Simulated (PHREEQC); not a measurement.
PHREEQC input (ion-association model, phreeqc.dat):

```
SOLUTION 1
  temp 27
  units mol/kgw
  pH 7 charge
  S(6) 0.1
  Cu(2) 0.1
  Cl 0.0054
END
```

Output (species under 1e-10 mol/kgw left out):

```
Initial solution 1.

-----------------------------Solution composition------------------------------

	Elements           Molality       Moles

	Cl                5.400e-03   5.400e-03
	Cu(2)             1.000e-01   1.000e-01
	S(6)              1.000e-01   1.000e-01

----------------------------Description of solution----------------------------

                                       pH  =   2.772      Charge balance
                                       pe  =   4.000
    Specific Conductance (µS/cm,  27°C)  = 9907
                        Density (g/cm³)  =   1.01229
                               Volume (L)  =   1.00382
                        Activity of water  =   0.997
                 Ionic strength (mol/kgw)  =   2.094e-01
                       Mass of water (kg)  =   1.000e+00
                 Total alkalinity (eq/kg)  =  -5.400e-03
                       Temperature (°C)  =  27.00
                  Electrical balance (eq)  =  -3.759e-12
 Percent error, 100*(Cat-|An|)/(Cat+|An|)  =  -0.00
                               Iterations  =   9
                                  Total H  = 1.110178e+02
                                  Total O  = 5.590622e+01

----------------------------Distribution of species----------------------------

                                               Log       Log       Log    mole V
   Species          Molality    Activity  Molality  Activity     Gamma  cm³/mol

   H+              2.126e-03   1.691e-03    -2.672    -2.772    -0.099      0.00
   H2O             5.551e+01   9.973e-01     1.744    -0.001     0.000     18.08
Cl            5.400e-03
   Cl-             5.143e-03   3.658e-03    -2.289    -2.437    -0.148     18.52
   CuCl+           2.568e-04   1.834e-04    -3.590    -3.737    -0.146      0.67
   CuCl2           3.508e-07   3.681e-07    -6.455    -6.434     0.021     33.26
Cu(2)         1.000e-01
   Cu+2            5.250e-02   1.690e-02    -1.280    -1.772    -0.492    -25.75
   CuSO4           4.725e-02   4.958e-02    -1.326    -1.305     0.021     13.33
   CuCl+           2.568e-04   1.834e-04    -3.590    -3.737    -0.146      0.67
   CuCl2           3.508e-07   3.681e-07    -6.455    -6.434     0.021     33.26
   CuOH+           1.395e-07   9.965e-08    -6.855    -7.002    -0.146     (0)
   Cu2(OH)2+2      1.729e-08   5.293e-09    -7.762    -8.276    -0.514     (0)
   Cu(OH)2         1.170e-10   1.228e-10    -9.932    -9.911     0.021     (0)
S(6)          1.000e-01
   SO4-2           4.948e-02   1.417e-02    -1.306    -1.849    -0.543     16.39
   CuSO4           4.725e-02   4.958e-02    -1.326    -1.305     0.021     13.33
   HSO4-           3.274e-03   2.435e-03    -2.485    -2.613    -0.129     40.79

------------------------------Saturation indices-------------------------------

  Phase               SI** log IAP   log K(300 K,   1 atm)

  H2(g)           -13.60    -16.70   -3.11  H2
  H2O(g)           -1.45     -0.00    1.45  H2O
  O2(g)           -55.43    -58.34   -2.91  O2

**For a gas, SI = log10(fugacity). Fugacity = pressure * phi / 1 atm.
  For ideal gases, phi = 1.
```

No solid was allowed to form. Rows of some solids may be left out of the saturation table. The pe isn't typed and stays at its default of 4, so the indices of metals, sulfur and redox gases mean little.
